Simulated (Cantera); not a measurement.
A perfectly stirred reactor is fed with 12.0 % CH4, 18.5 % O2, 69.5 % N2, equivalence ratio 1.3, at 1000000 Pa; it is adiabatic with a 300 K inlet, and is followed from long to short residence time, starting on the burning branch (τ in s: 0.33, 0.13, 0.055, 0.023, 0.0094, 0.0039, 0.0016, 0.00066, 0.00027, 0.00011, 4.7e-05, 1.9e-05, 7.9e-06).

Cantera simulation using GRI-Mech 3.0 (53 species, 325 reactions); the numbers are that mechanism's predictions, not measurements.

x: mole fraction; the columns are a selection and need not sum to one.

| τ (s) | T (K) | x CH4 | x O2 | x C2H4 | x CH2O | x H2O2 | x C2H6 |
|---|---|---|---|---|---|---|---|
| 0.33 | 2063 | 8.77e-5 | 1.76e-5 | 2.57e-8 | 4.20e-7 | 1.80e-9 | 2.49e-9 |
| 0.13 | 2063 | (withheld) | (withheld) | (withheld) | (withheld) | (withheld) | (withheld) |
| 0.055 | 2064 | (withheld) | (withheld) | (withheld) | (withheld) | (withheld) | (withheld) |
| 0.023 | 2065 | 0.000781 | 0.000217 | 2.36e-6 | 4.54e-6 | 1.23e-8 | 2.46e-7 |
| 0.0094 | 2065 | 0.00137 | 0.000492 | 7.98e-6 | 9.34e-6 | 2.75e-8 | 8.72e-7 |
| 0.0039 | 2062 | 0.00212 | 0.00107 | 2.23e-5 | 1.81e-5 | 6.24e-8 | 2.59e-6 |
| 0.0016 | 2052 | 0.00304 | 0.00228 | 5.58e-5 | 3.41e-5 | 1.46e-7 | 7.06e-6 |
| 0.00066 | 2027 | 0.00425 | 0.00479 | 0.000132 | 6.37e-5 | 3.53e-7 | 1.91e-5 |
| 0.00027 | 1956 | 0.00676 | 0.0115 | 0.000367 | 0.000135 | 9.98e-7 | 6.90e-5 |
| 0.00011 | 300 | 0.120 | 0.185 | <1e-12 | <1e-12 | <1e-12 | <1e-12 |
| 4.7e-5 | 300 | 0.120 | 0.185 | <1e-12 | <1e-12 | <1e-12 | <1e-12 |
| 1.9e-5 | 300 | 0.120 | 0.185 | <1e-12 | <1e-12 | <1e-12 | <1e-12 |
| 7.9e-6 | 300 | 0.120 | 0.185 | <1e-12 | <1e-12 | <1e-12 | <1e-12 |

**Question.** Some entries are withheld; supply them.

**Answer.** 
- 0.13, x CH4: 0.000198
- 0.13, x O2: 4.24e-5
- 0.13, x C2H4: 1.37e-7
- 0.13, x CH2O: 9.86e-7
- 0.13, x H2O2: 3.10e-9
- 0.13, x C2H6: 1.36e-8
- 0.055, x CH4: 0.000407
- 0.055, x O2: 9.58e-5
- 0.055, x C2H4: 6.01e-7
- 0.055, x CH2O: 2.14e-6
- 0.055, x H2O2: 5.86e-9
- 0.055, x C2H6: 6.08e-8
